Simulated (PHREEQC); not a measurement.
HF is added in steps, without added water, to 1 kg of water holding 0.25 mol KOH and 5.7e-06 mol H4SiO4, at 25 °C. O2 is buffered at 0.21 atm. No CO2 enters from the air. Solids allowed: SiO2(a). Others were left out.

Base run: PHREEQC, ion-association model, wateq4f.dat. Each further column changes one thing. The table gives pH.

| HF added (mol) | base | KOH replaced by KHSO4 at the same molality | diluted 2-fold with water | no solid may form | 0.0043 mol/kgw SrBr2 added |
|---|---|---|---|---|---|
| 0 | 13.24 | 1.15 | [?] | 13.24 | 13.24 |
| 0.07875 | 13.07 | 1.14 | [?] | 13.07 | 13.07 |
| 0.1575 | 12.81 | 1.14 | 3.78 | 12.81 | 12.81 |
| 0.2362 | 11.98 | 1.14 | 3.23 | 11.98 | 11.98 |
| 0.315 | 3.84 | 1.14 | 2.99 | 3.84 | 3.82 |
| 0.3937 | 3.46 | 1.13 | [?] | 3.46 | 3.44 |
| 0.4725 | 3.25 | 1.13 | 2.72 | 3.25 | 3.23 |
| 0.5513 | 3.11 | 1.13 | 2.63 | 3.11 | 3.09 |
| 0.63 | 2.99 | 1.13 | 2.56 | 2.99 | 2.97 |

**Question.** Some entries are withheld; supply them.

**Answer.** 
- 0, diluted 2-fold with water: 12.97
- 0.07875, diluted 2-fold with water: 12.54
- 0.3937, diluted 2-fold with water: 2.84

wateq4f.dat counts part of the HF as a dimer, H2F2, which phreeqc.dat doesn't know; its constant is uncertain. SiF6-2 is the database's only silicon fluoride. Solids allowed in the column '0.0043 mol/kgw SrBr2 added': SrF2, SiO2(a).
